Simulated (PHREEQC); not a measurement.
A solution holds 0.002 mol NaHCO3, 7.2e-05 mol Na2HPO4 and 0.00086 mol NaCl per kg of water, at 25 °C. Closed to the air; pH follows from the charge balance.

The numbers come from PHREEQC with the ion-association model, phreeqc.dat.

Each row changes one thing in this solution. This is a speciation only: nothing precipitates in the calculation.

```tsv
case	pH	ionic strength (mol/kgw)	HPO4-2 (mol/kgw)	CO3-2 (mol/kgw)	CO2 (mol/kgw)	H2PO4- (mol/kgw)
as made	8.30	0.00309	6.72e-5	2.20e-5	2.06e-5	4.50e-6
NaCl from 0.00086 to 8.6e-05 mol/kgw	8.31	0.00232	6.72e-5	2.20e-5	2.04e-5	4.52e-6
NaHCO3 from 0.002 to 0.0022 mol/kgw	8.30	0.00329	6.72e-5	2.41e-5	2.28e-5	4.52e-6
NaCl replaced by Na2S at the same molality	9.99	0.00461	7.11e-5	0.000714	2.64e-7	9.35e-8
0.00035 mol/kgw HBF4 added	6.03	0.00301	5.26e-6	3.98e-8	0.00133	6.67e-5
temperature from 25 to 60 °C	8.07	0.00308	6.55e-5	1.99e-5	3.01e-5	6.19e-6
NaCl left out	8.31	0.00223	6.72e-5	2.19e-5	2.03e-5	4.52e-6
NaHCO3 from 0.002 to 0.02 mol/kgw	8.18	0.0211	6.58e-5	0.000206	0.000250	4.63e-6
```

Species that the database lacks are ignored. At this temperature some constants are extrapolated from 25 °C, and those without enthalpy data are left unchanged. Real BF4- forms and hydrolyses slowly; the run takes it at equilibrium.
